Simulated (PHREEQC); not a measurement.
0.28 mol of Quartz (SiO2) reacts with 1 kg of water at 40 °C by the database's rate law, with 4.5 m² per mol, salt factor 1. O2 is buffered at 0.21 atm. CO2 is held at log p = -1.5 (atm). Nothing may precipitate in this run.

Base run: PHREEQC, ion-association model, phreeqc.dat. Each further column changes one thing. The table gives dissolved Si (mol/kgw).

| time (s) | base | surface area ten times larger | temperature from 40 to 55 °C |
|---|---|---|---|
| 187500 | 2.73e-8 | 2.73e-7 | 1.33e-7 |
| 375000 | 5.46e-8 | 5.45e-7 | 2.65e-7 |
| 562500 | 8.19e-8 | 8.17e-7 | 3.97e-7 |
| 937500 | 1.37e-7 | 1.36e-6 | 6.62e-7 |
| 1120000 | 1.64e-7 | 1.63e-6 | 7.94e-7 |
| 1310000 | 1.91e-7 | 1.90e-6 | 9.26e-7 |
| 1690000 | 2.46e-7 | 2.44e-6 | 1.19e-6 |
| 1880000 | 2.73e-7 | 2.71e-6 | 1.32e-6 |
| 2060000 | 3.00e-7 | 2.98e-6 | 1.45e-6 |
| 2250000 | 3.27e-7 | 3.24e-6 | 1.59e-6 |
| 2440000 | 3.55e-7 | 3.51e-6 | 1.72e-6 |
| 2810000 | 4.09e-7 | 4.05e-6 | 1.98e-6 |
| 3000000 | 4.36e-7 | 4.31e-6 | 2.11e-6 |

Constants without temperature data keep their 25 °C values here.
